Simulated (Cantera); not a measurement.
# Reactions in the system N-O-V

Standard-state values (1 bar) from the NASA 1993 polynomials, evaluated with Cantera. Values are per mole of reaction as written; species without (g) are pure solids or liquids, kept so even where they would boil at 1 bar. VN, VO: taken at fixed stoichiometry.

N2O(g) + V2O4 = V2O5 + 2 N(g)

| T (K) | ΔH° (kJ) | ΔS° (J/K) | ΔG° (kJ) | log10 K | condensed phases |
|---|---|---|---|---|---|
| 300 | 740.4 | 113.8 | 706.2 | -122.97 | V2O4(s), V2O5(s) |
| 925 | 739.4 | 102.5 | 644.6 | -36.40 | V2O4(s), V2O5(s) |
| 1000 | 805.1 | 172.2 | 633.0 | -33.06 | V2O4(s), V2O5(l) |
| 1075 | 806.3 | 173.3 | 620.0 | -30.13 | V2O4(s), V2O5(l) |
| 1150 | 807.2 | 174.1 | 607.0 | -27.57 | V2O4(s), V2O5(l) |
| 1225 | 808.0 | 174.8 | 593.9 | -25.32 | V2O4(s), V2O5(l) |
| 1300 | 808.7 | 175.3 | 580.8 | -23.33 | V2O4(s), V2O5(l) |
| 1375 | 809.1 | 175.7 | 567.6 | -21.56 | V2O4(s), V2O5(l) |

V2O4 + N(g) = 2 VO + NO2(g)

```
T (K)  ΔH° (kJ)  ΔS° (J/K)  ΔG° (kJ)  log10 K
-----  --------  ---------  --------  -------
300       125.1       61.4     106.7   -18.58
925       107.5       19.0      89.9    -5.08
1000      106.8       18.4      88.5    -4.62
1075      106.3       17.8      87.1    -4.23
1150      105.9       17.5      85.8    -3.90
1225      105.5       17.2      84.5    -3.60
1300      105.3       17.0      83.2    -3.34
1375      105.2       16.9      82.0    -3.11
```

V2O4 + 4 N2O(g) = 8 NO(g) + 2 V

```
T (K)  ΔH° (kJ)  ΔS° (J/K)  ΔG° (kJ)  log10 K
-----  --------  ---------  --------  -------
300      1831.0      760.4    1602.9  -279.08
925      1802.1      704.4    1150.5   -64.97
1000     1798.5      700.6    1097.8   -57.34
1075     1794.7      697.0    1045.4   -50.80
1150     1790.9      693.6     993.3   -45.12
1225     1787.1      690.3     941.4   -40.14
1300     1783.2      687.3     889.7   -35.75
1375     1779.3      684.4     838.3   -31.85
```

VO2(g) + 2 VN = 3 V + 2 NO(g)

```csv
T (K),ΔH° (kJ),ΔS° (J/K),ΔG° (kJ),log10 K
300,849.5,168.6,798.9,-139.10
925,848.7,169.1,692.3,-39.09
1000,848.3,168.7,679.6,-35.50
1075,848.0,168.3,667.0,-32.41
1150,847.7,168.1,654.4,-29.72
1225,847.4,167.9,641.8,-27.37
1300,847.2,167.7,629.2,-25.28
1375,847.1,167.6,616.6,-23.43
```
